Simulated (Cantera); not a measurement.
A closed system holds: 1 mol CH4, 1.5 mol H2, 1.3 mol N2, at 2202 °C and 1.00 bar.

Method: chemical equilibrium by Gibbs-energy minimisation in Cantera with the NASA 1993 tables (ideal gas, pure condensed phases). Candidate condensed phases: C, C6H6, C7H8, C8H18; 92 gas species. The numbers say what is thermodynamically allowed, not how fast it happens.

Base state: H2 0.691, N2 0.253, HCN 0.0278, H 0.0187, C2H2 (acetylene) 0.00672, HNC 0.00316, CH4 7.45e-5, CN 4.20e-5 (mole fractions); condensed: C(graphite).

Task: What changes in the equilibrium state with this change: temperature from 2202 °C to 2300 °C?

Result: 
| species | before | after |
|---|---|---|
| H2 | 0.691 | 0.675 |
| N2 | 0.253 | 0.247 |
| HCN | 0.0278 | 0.0346 |
| H | 0.0187 | 0.0282 |
| C2H | 1.24e-5 | 3.44e-5 |
| C4H2 | 2.70e-5 | 5.95e-5 |
| CN | 4.20e-5 | 9.25e-5 |
| C(graphite), mol | 0.783 | 0.711 |

Task: What changes in the equilibrium state with this change: CH4 replaced by acetone?

Result: 
| species | before | after |
|---|---|---|
| H2 | 0.691 | 0.628 |
| N2 | 0.253 | 0.177 |
| CO | 0 | 0.146 |
| HCN | 0.0278 | 0.0222 |
| H | 0.0187 | 0.0178 |
| C2N2 | 1.69e-5 | 1.18e-5 |
| HNC | 0.00316 | 0.00252 |
| CH4 | 7.45e-5 | 6.17e-5 |
| CN | 4.20e-5 | 3.52e-5 |
| C(graphite), mol | 0.783 | 1.74 |
The feed counts by its element totals alone. Further candidate phases: H2O.
